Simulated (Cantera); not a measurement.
Source: NASA polynomial tables (part measured, part estimated), evaluated in Cantera. Values are per mole of reaction as written; species without (g) are pure solids or liquids, kept so even where they would boil at 1 bar.

2 CrN + OH(g) ⇌ NO(g) + Cr₂N + H(g), with ΔH° = 378.9 kJ and ΔS° = 132.1 J/K at 300 K.

Task: How far is the shortcut ΔG° ≈ ΔH°(300 K) − T·ΔS°(300 K) from the full temperature-dependent value at 723, 823, 923, 1023, 1123, 1223, 1323, 1423, 1523 K?

Result: 
| T (K) | shortcut (kJ) | full (kJ) | difference (kJ) | difference in log10 K |
|---|---|---|---|---|
| 723 | 283.4 | 284.5 | -1.1 | 0.08 |
| 823 | 270.2 | 271.5 | -1.3 | 0.08 |
| 923 | 257.0 | 258.5 | -1.5 | 0.08 |
| 1023 | 243.8 | 245.3 | -1.6 | 0.08 |
| 1123 | 230.6 | 232.1 | -1.5 | 0.07 |
| 1223 | 217.4 | 218.8 | -1.4 | 0.06 |
| 1323 | 204.1 | 205.4 | -1.2 | 0.05 |
| 1423 | 190.9 | 191.9 | -0.9 | 0.03 |
| 1523 | 177.7 | 178.3 | -0.6 | 0.02 |
The shortcut ignores the heat-capacity change of the reaction.
